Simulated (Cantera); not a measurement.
## Dilute partial oxidation

An isothermal, constant-pressure homogeneous reactor starts with C₂H₆ : O₂ : N₂ = 0.0035 : 0.018 : 1 (molar parts), at 1025 K and 2.50 bar.

Computed with Cantera and GRI-Mech 3.0 (53 species, 325 reactions).

```json
[
 {"t (s)": "7.00e-5", "x C₂H₆": "0.00343", "x O₂": "0.0176", "x HCO": "<1e-12", "x H₂O": "4.41e-12", "x CH₂CO": "<1e-12", "x O": "<1e-12", "x NO": "<1e-12"},
 {"t (s)": "0.000449", "x C₂H₆": "0.00343", "x O₂": "0.0176", "x HCO": "<1e-12", "x H₂O": "1.99e-10", "x CH₂CO": "<1e-12", "x O": "<1e-12", "x NO": "<1e-12"},
 {"t (s)": "0.00288", "x C₂H₆": "0.00343", "x O₂": "0.0176", "x HCO": "<1e-12", "x H₂O": "6.64e-9", "x CH₂CO": "<1e-12", "x O": "2.78e-12", "x NO": "<1e-12"},
 {"t (s)": "0.0185", "x C₂H₆": "0.00343", "x O₂": "0.0176", "x HCO": "<1e-12", "x H₂O": "2.20e-7", "x CH₂CO": "8.65e-12", "x O": "7.99e-12", "x NO": "<1e-12"},
 {"t (s)": "0.118", "x C₂H₆": "0.00339", "x O₂": "0.0176", "x HCO": "<1e-12", "x H₂O": "3.02e-5", "x CH₂CO": "2.21e-8", "x O": "8.71e-11", "x NO": "<1e-12"},
 {"t (s)": "0.759", "x C₂H₆": "1.39e-11", "x O₂": "0.00718", "x HCO": "4.91e-12", "x H₂O": "0.0102", "x CH₂CO": "6.08e-10", "x O": "2.01e-7", "x NO": "1.50e-10"},
 {"t (s)": "4.86", "x C₂H₆": "<1e-12", "x O₂": "0.00575", "x HCO": "<1e-12", "x H₂O": "0.0103", "x CH₂CO": "<1e-12", "x O": "1.72e-8", "x NO": "3.63e-10"},
 {"t (s)": "31.2", "x C₂H₆": "<1e-12", "x O₂": "0.00562", "x HCO": "<1e-12", "x H₂O": "0.0103", "x CH₂CO": "<1e-12", "x O": "1.77e-10", "x NO": "2.13e-10"},
 {"t (s)": "200", "x C₂H₆": "<1e-12", "x O₂": "0.00562", "x HCO": "<1e-12", "x H₂O": "0.0103", "x CH₂CO": "<1e-12", "x O": "3.52e-11", "x NO": "2.25e-9"}
]
```
x: mole fraction; the columns are a selection and need not sum to one.

Equilibrium at this temperature and pressure: C₂H₆ <1e-12, O₂ 0.00562, HCO <1e-12, H₂O 0.0103, CH₂CO <1e-12, O 1.57e-11, NO 7.49e-6 (gas phase only).
